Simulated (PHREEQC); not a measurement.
A made-up water analysis in mmol/kgw, 60 °C, pH 7.32:

```csv
constituent,mmol/kgw
Na,148
K,41
Ca,16.3
Mg,7.25
Cl,165
S(6),32.6
Alkalinity (meq/kgw),0.0518
Si,0.773
```

Cl is adjusted to close the charge balance.
Valence states are taken as typed.

Equilibrium calculation in PHREEQC: Pitzer model, pitzer.dat.

### Question
Give the saturation index SI = log(IAP/K) of Thenardite (Na2SO4), Glauberite (Na2Ca(SO4)2), Sylvite (KCl), Magnesite (MgCO3), Kieserite (MgSO4:H2O), Epsomite (MgSO4:7H2O), before anything precipitates. Which could form?

### Answer
Thenardite -3.79; Glauberite -3.26; Sylvite -3.66; Magnesite -2.28; Kieserite -4.11; Epsomite -3.48. All of them are undersaturated. (pH 7.32.)

Away from 25 °C the constants follow the database's enthalpies or fits; those with neither stay at their 25 °C values.

A positive SI says that a solid can form, not how fast.
